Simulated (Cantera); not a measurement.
An adiabatic, constant-pressure homogeneous reactor starts with 12.8 % C2H4, 18.3 % O2, 68.8 % N2, at 1475 K and 1.00 bar.

Detailed kinetics in Cantera: GRI-Mech 3.0 (53 species, 325 reactions). GRI-Mech 3.0 was tuned for natural gas; its chemistry of ethylene as a main component is partial and can be far from experiment.

**Question.** Predict: time of steepest temperature rise; temperature at 0.200 s; equilibrium temperature; x(O2) at 0.200 s; x(CH2O) at 0.200 s; x(HCN) at 0.200 s; x(CO2) at 0.200 s; x(H2O) at 0.200 s.

**Answer.** 
| Item | Result |
|---|---|
| time of steepest temperature rise | 34.6 µs |
| temperature at 0.200 s | 2700 K |
| equilibrium temperature | 2700 K |
| x(O2) at 0.200 s | 6.55e-5 (gas-phase equilibrium 6.55e-5) |
| x(CH2O) at 0.200 s | 1.00e-8 (gas-phase equilibrium 1.00e-8) |
| x(HCN) at 0.200 s | 1.97e-7 (gas-phase equilibrium 1.97e-7) |
| x(CO2) at 0.200 s | 0.0160 (gas-phase equilibrium 0.0160) |
| x(H2O) at 0.200 s | 0.0709 (gas-phase equilibrium 0.0709) |
